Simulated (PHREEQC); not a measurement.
PHREEQC input (ion-association model, wateq4f.dat):

```
SOLUTION 1
  temp 90
  units mol/kgw
  pH 7 charge
  Cl 0.148
  Ni 0.074
  Na 0.117
END
```

Output:

```
Initial solution 1.

-----------------------------Solution composition------------------------------

	Elements           Molality       Moles

	Cl                1.480e-01   1.480e-01
	Na                1.170e-01   1.170e-01
	Ni                7.400e-02   7.400e-02

----------------------------Description of solution----------------------------

                                       pH  =  10.440      Charge balance
                                       pe  =   4.000
                        Activity of water  =   0.994
                 Ionic strength (mol/kgw)  =   1.699e-01
                       Mass of water (kg)  =   1.000e+00
                 Total alkalinity (eq/kg)  =   1.170e-01
                       Temperature (°C)  =  90.00
                  Electrical balance (eq)  =  -6.083e-11
 Percent error, 100*(Cat-|An|)/(Cat+|An|)  =  -0.00
                               Iterations  =   7
                                  Total H  = 1.111294e+02
                                  Total O  = 5.562322e+01

----------------------------Distribution of species----------------------------

                                               Log       Log       Log    mole V
   Species          Molality    Activity  Molality  Activity     Gamma  cm³/mol

   OH-             1.477e-02   1.017e-02    -1.831    -1.993    -0.162     (0)
   H+              4.636e-11   3.627e-11   -10.334   -10.440    -0.107      0.00
   H2O             5.551e+01   9.940e-01     1.744    -0.003     0.000     18.66
Cl            1.480e-01
   Cl-             1.479e-01   1.025e-01    -0.830    -0.989    -0.159     (0)
   NiCl+           8.040e-05   5.812e-05    -4.095    -4.236    -0.141     (0)
   NiCl2           2.080e-05   2.162e-05    -4.682    -4.665     0.017     (0)
H(0)          1.053e-32
   H2              5.264e-33   5.474e-33   -32.279   -32.262     0.017     (0)
Na            1.170e-01
   Na+             1.170e-01   8.441e-02    -0.932    -1.074    -0.142     (0)
Ni            7.400e-02
   NiOH+           5.034e-02   3.639e-02    -1.298    -1.439    -0.141     (0)
   Ni(OH)2         1.630e-02   1.696e-02    -1.788    -1.771     0.017     (0)
   Ni(OH)3-        6.429e-03   4.647e-03    -2.192    -2.333    -0.141     (0)
   Ni+2            8.270e-04   2.258e-04    -3.082    -3.646    -0.564     (0)
   NiCl+           8.040e-05   5.812e-05    -4.095    -4.236    -0.141     (0)
   NiCl2           2.080e-05   2.162e-05    -4.682    -4.665     0.017     (0)
O(0)          4.412e-11
   O2              2.206e-11   2.294e-11   -10.656   -10.639     0.017     (0)

------------------------------Saturation indices-------------------------------

  Phase               SI** log IAP   log K(363 K,   1 atm)

  Bunsenite         7.92     17.23    9.31  NiO
  H2(g)           -28.88    -32.26   -3.38  H2
  H2O(g)           -0.13     -0.00    0.13  H2O
  Halite           -3.77     -2.06    1.70  NaCl
  Ni(OH)2           2.43     17.23   14.79  Ni(OH)2
  O2(g)            -7.53    -10.64   -3.11  O2

**For a gas, SI = log10(fugacity). Fugacity = pressure * phi / 1 atm.
  For ideal gases, phi = 1.
```

This is a speciation only: nothing precipitates in the calculation. Species that the database lacks are ignored. In wateq4f.dat the enthalpy of Ni(OH)2 has the wrong sign, so its saturation index can't be trusted away from 25 °C. Constants without temperature data keep their 25 °C values here. Rows of some solids may be left out of the saturation table. The pe isn't typed and stays at its default of 4, so the indices of metals, sulfur and redox gases mean little. Solids whose constants lack an enthalpy keep their 25 °C log K in the table.
